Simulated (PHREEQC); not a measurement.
PHREEQC input (ion-association model, wateq4f.dat):

```
SOLUTION 1
  temp 5
  units mg/L
  pH 2.12
  pe 10.1
  Na 1050
  K 10
  Ca 136
  Mg 67.1
  Cl 620 charge
  S(6) 2700 as SO4
  Ba 1.9
  Al 29.3
  Zn 41.2
  Cu(2) 1.93
  B 3.04
END
```

Output:

```
Initial solution 1.

-----------------------------Solution composition------------------------------

	Elements           Molality       Moles

	Al                1.091e-03   1.091e-03
	B                 2.825e-04   2.825e-04
	Ba                1.390e-05   1.390e-05
	Ca                3.409e-03   3.409e-03
	Cl                2.048e-02   2.048e-02  Charge balance
	Cu(2)             3.051e-05   3.051e-05
	K                 2.569e-04   2.569e-04
	Mg                2.773e-03   2.773e-03
	Na                4.589e-02   4.589e-02
	S(6)              2.824e-02   2.824e-02
	Zn                6.332e-04   6.332e-04

----------------------------Description of solution----------------------------

                                       pH  =   2.120
                                       pe  =  10.100
                        Activity of water  =   0.998
                 Ionic strength (mol/kgw)  =   8.810e-02
                       Mass of water (kg)  =   1.000e+00
                 Total alkalinity (eq/kg)  =  -1.382e-02
                       Temperature (°C)  =   5.00
                  Electrical balance (eq)  =   2.948e-14
 Percent error, 100*(Cat-|An|)/(Cat+|An|)  =   0.00
                               Iterations  =   9
                                  Total H  = 1.110271e+02
                                  Total O  = 5.562002e+01

----------------------------Distribution of species----------------------------

                                               Log       Log       Log    mole V
   Species          Molality    Activity  Molality  Activity     Gamma  cm³/mol

   H+              9.088e-03   7.586e-03    -2.042    -2.120    -0.078      0.00
   OH-             3.138e-13   2.438e-13   -12.503   -12.613    -0.110     (0)
   H2O             5.551e+01   9.982e-01     1.744    -0.001     0.000     18.02
Al            1.091e-03
   AlSO4+          7.578e-04   5.988e-04    -3.120    -3.223    -0.102     (0)
   Al+3            1.704e-04   3.351e-05    -3.768    -4.475    -0.706     (0)
   Al(SO4)2-       1.618e-04   1.279e-04    -3.791    -3.893    -0.102     (0)
   AlHSO4+2        8.984e-07   3.575e-07    -6.047    -6.447    -0.400     (0)
   AlOH+2          2.735e-08   1.125e-08    -7.563    -7.949    -0.386     (0)
   Al(OH)2+        2.015e-12   1.614e-12   -11.696   -11.792    -0.096     (0)
   Al(OH)3         5.653e-18   5.769e-18   -17.248   -17.239     0.009     (0)
   Al(OH)4-        1.563e-21   1.235e-21   -20.806   -20.908    -0.102     (0)
B             2.825e-04
   H3BO3           2.825e-04   2.883e-04    -3.549    -3.540     0.009     (0)
   H2BO3-          1.942e-11   1.479e-11   -10.712   -10.830    -0.118     (0)
Ba            1.390e-05
   BaSO4           8.279e-06   8.449e-06    -5.082    -5.073     0.009     (0)
   Ba+2            5.620e-06   2.260e-06    -5.250    -5.646    -0.396     (0)
   BaOH+           1.265e-17   1.007e-17   -16.898   -16.997    -0.099     (0)
Ca            3.409e-03
   Ca+2            2.243e-03   9.327e-04    -2.649    -3.030    -0.381     (0)
   CaSO4           1.114e-03   1.136e-03    -2.953    -2.944     0.009     (0)
   CaHSO4+         5.221e-05   4.147e-05    -4.282    -4.382    -0.100     (0)
   CaOH+           2.522e-14   2.037e-14   -13.598   -13.691    -0.093     (0)
Cl            2.048e-02
   Cl-             2.048e-02   1.596e-02    -1.689    -1.797    -0.108     (0)
   ZnCl+           3.294e-06   2.581e-06    -5.482    -5.588    -0.106     (0)
   CuCl+           1.600e-07   1.254e-07    -6.796    -6.902    -0.106     (0)
   ZnCl2           3.878e-08   3.957e-08    -7.411    -7.403     0.009     (0)
   CuCl2           8.350e-10   8.521e-10    -9.078    -9.069     0.009     (0)
   ZnCl3-          7.949e-10   6.230e-10    -9.100    -9.206    -0.106     (0)
   ZnOHCl          1.054e-11   1.076e-11   -10.977   -10.968     0.009     (0)
   ZnCl4-2         1.046e-11   4.204e-12   -10.981   -11.376    -0.396     (0)
   CuCl3-          4.210e-14   3.300e-14   -13.376   -13.481    -0.106     (0)
   CuCl4-2         3.996e-18   1.607e-18   -17.398   -17.794    -0.396     (0)
Cu(2)         3.051e-05
   Cu+2            1.962e-05   8.340e-06    -4.707    -5.079    -0.372     (0)
   CuSO4           1.073e-05   1.095e-05    -4.969    -4.960     0.009     (0)
   CuCl+           1.600e-07   1.254e-07    -6.796    -6.902    -0.106     (0)
   CuCl2           8.350e-10   8.521e-10    -9.078    -9.069     0.009     (0)
   CuOH+           1.400e-11   1.097e-11   -10.854   -10.960    -0.106     (0)
   CuCl3-          4.210e-14   3.300e-14   -13.376   -13.481    -0.106     (0)
   Cu(OH)2         2.956e-15   3.017e-15   -14.529   -14.520     0.009     (0)
   Cu2(OH)2+2      1.576e-17   6.272e-18   -16.802   -17.203    -0.400     (0)
   CuCl4-2         3.996e-18   1.607e-18   -17.398   -17.794    -0.396     (0)
   Cu(OH)3-        3.012e-26   2.392e-26   -25.521   -25.621    -0.100     (0)
   Cu(OH)4-2       1.578e-36   6.280e-37   -35.802   -36.202    -0.400     (0)
H(0)          6.236e-28
   H2              3.118e-28   3.182e-28   -27.506   -27.497     0.009     (0)
K             2.569e-04
   K+              2.482e-04   1.934e-04    -3.605    -3.713    -0.108     (0)
   KSO4-           8.710e-06   6.976e-06    -5.060    -5.156    -0.096     (0)
Mg            2.773e-03
   Mg+2            1.946e-03   8.384e-04    -2.711    -3.077    -0.366     (0)
   MgSO4           8.272e-04   8.441e-04    -3.082    -3.074     0.009     (0)
   MgOH+           7.113e-14   5.780e-14   -13.148   -13.238    -0.090     (0)
Na            4.589e-02
   Na+             4.445e-02   3.537e-02    -1.352    -1.451    -0.099     (0)
   NaSO4-          1.441e-03   1.154e-03    -2.841    -2.938    -0.096     (0)
O(0)          0.000e+00
   O2              0.000e+00   0.000e+00   -44.314   -44.306     0.009     (0)
S(6)          2.824e-02
   SO4-2           1.871e-02   7.460e-03    -1.728    -2.127    -0.399     (0)
   HSO4-           4.680e-03   3.698e-03    -2.330    -2.432    -0.102     (0)
   NaSO4-          1.441e-03   1.154e-03    -2.841    -2.938    -0.096     (0)
   CaSO4           1.114e-03   1.136e-03    -2.953    -2.944     0.009     (0)
   MgSO4           8.272e-04   8.441e-04    -3.082    -3.074     0.009     (0)
   AlSO4+          7.578e-04   5.988e-04    -3.120    -3.223    -0.102     (0)
   ZnSO4           2.248e-04   2.294e-04    -3.648    -3.639     0.009     (0)
   Al(SO4)2-       1.618e-04   1.279e-04    -3.791    -3.893    -0.102     (0)
   CaHSO4+         5.221e-05   4.147e-05    -4.282    -4.382    -0.100     (0)
   Zn(SO4)2-2      4.123e-05   1.640e-05    -4.385    -4.785    -0.400     (0)
   CuSO4           1.073e-05   1.095e-05    -4.969    -4.960     0.009     (0)
   KSO4-           8.710e-06   6.976e-06    -5.060    -5.156    -0.096     (0)
   BaSO4           8.279e-06   8.449e-06    -5.082    -5.073     0.009     (0)
   AlHSO4+2        8.984e-07   3.575e-07    -6.047    -6.447    -0.400     (0)
Zn            6.332e-04
   Zn+2            3.639e-04   1.547e-04    -3.439    -3.811    -0.372     (0)
   ZnSO4           2.248e-04   2.294e-04    -3.648    -3.639     0.009     (0)
   Zn(SO4)2-2      4.123e-05   1.640e-05    -4.385    -4.785    -0.400     (0)
   ZnCl+           3.294e-06   2.581e-06    -5.482    -5.588    -0.106     (0)
   ZnCl2           3.878e-08   3.957e-08    -7.411    -7.403     0.009     (0)
   ZnCl3-          7.949e-10   6.230e-10    -9.100    -9.206    -0.106     (0)
   ZnOHCl          1.054e-11   1.076e-11   -10.977   -10.968     0.009     (0)
   ZnCl4-2         1.046e-11   4.204e-12   -10.981   -11.376    -0.396     (0)
   ZnOH+           5.527e-12   4.390e-12   -11.258   -11.358    -0.100     (0)
   Zn(OH)2         3.304e-17   3.372e-17   -16.481   -16.472     0.009     (0)
   Zn(OH)3-        1.767e-26   1.403e-26   -25.753   -25.853    -0.100     (0)
   Zn(OH)4-2       7.354e-37   2.926e-37   -36.133   -36.534    -0.400     (0)

------------------------------Saturation indices-------------------------------

  Phase               SI** log IAP   log K(278 K,   1 atm)

  Al(OH)3(a)      -10.31      1.88   12.20  Al(OH)3
  AlumK            -6.90    -12.45   -5.55  KAl(SO4)2:12H2O
  Alunite          -9.93     -8.68    1.25  KAl3(SO4)2(OH)6
  Antlerite       -17.18     -8.89    8.29  Cu3(OH)4SO4
  Atacamite       -13.92     -5.60    8.33  Cu2(OH)3Cl
  Barite            2.58     -7.77  -10.36  BaSO4
  Basaluminite    -21.53      1.17   22.70  Al4(OH)10SO4
  Bianchite        -4.19     -5.94   -1.76  ZnSO4:6H2O
  Boehmite         -8.19      1.88   10.07  AlOOH
  Brochantite     -25.07     -9.73   15.34  Cu4(OH)6SO4
  Brucite         -17.11      1.16   18.27  Mg(OH)2
  Chalcanthite     -4.49     -7.21   -2.72  CuSO4:5H2O
  Cu(OH)2         -10.28     -0.84    9.44  Cu(OH)2
  CuOCuSO4        -21.45     -8.05   13.40  CuO:CuSO4
  CuSO4           -11.17     -7.21    3.97  CuSO4
  Diaspore         -6.30      1.88    8.18  AlOOH
  Epsomite         -2.92     -5.21   -2.29  MgSO4:7H2O
  Gibbsite         -7.43      1.88    9.31  Al(OH)3
  Goslarite        -3.81     -5.94   -2.13  ZnSO4:7H2O
  Gypsum           -0.56     -5.16   -4.60  CaSO4:2H2O
  H2(g)           -24.44    -27.50   -3.06  H2
  H2O(g)           -2.07     -0.00    2.06  H2O
  Halite           -4.78     -3.25    1.53  NaCl
  Jurbanite        -1.25     -4.48   -3.23  AlOHSO4
  Langite         -28.61     -9.73   18.88  Cu4(OH)6SO4:H2O
  Melanothallite  -13.05     -8.67    4.38  CuCl2
  Mirabilite       -2.92     -5.04   -2.11  Na2SO4:10H2O
  O2(g)           -41.59    -44.31   -2.71  O2
  Portlandite     -23.23      1.21   24.43  Ca(OH)2
  Tenorite         -9.26     -0.84    8.42  CuO
  Thenardite       -4.88     -5.03   -0.15  Na2SO4
  Zincite(c)      -11.86      0.43   12.29  ZnO
  Zincosite        -9.96     -5.94    4.02  ZnSO4
  Zn(OH)2-a       -12.02      0.43   12.45  Zn(OH)2
  Zn(OH)2-b       -11.32      0.43   11.75  Zn(OH)2
  Zn(OH)2-c       -11.77      0.43   12.20  Zn(OH)2
  Zn(OH)2-e       -11.07      0.43   11.50  Zn(OH)2
  Zn(OH)2-g       -11.28      0.43   11.71  Zn(OH)2
  Zn2(OH)2SO4     -13.01     -5.51    7.50  Zn2(OH)2SO4
  Zn2(OH)3Cl      -18.26     -3.06   15.20  Zn2(OH)3Cl
  Zn3O(SO4)2      -33.73    -11.45   22.29  ZnO:2ZnSO4
  Zn4(OH)6SO4     -33.05     -4.65   28.40  Zn4(OH)6SO4
  Zn5(OH)8Cl2     -44.19     -5.69   38.50  Zn5(OH)8Cl2
  ZnCl2           -15.36     -7.40    7.95  ZnCl2
  ZnMetal         -51.71    -24.01   27.70  Zn
  ZnO(a)          -10.88      0.43   11.31  ZnO
  ZnSO4:H2O        -5.93     -5.94   -0.01  ZnSO4:H2O

**For a gas, SI = log10(fugacity). Fugacity = pressure * phi / 1 atm.
  For ideal gases, phi = 1.
```

No solid was allowed to form. The solution is supersaturated, for example in Barite, so a real one may precipitate; this is no full list. Away from 25 °C the constants follow the database's enthalpies or fits; those with neither stay at their 25 °C values. Rows of some solids may be left out of the saturation table. Solids whose constants lack an enthalpy keep their 25 °C log K in the table.
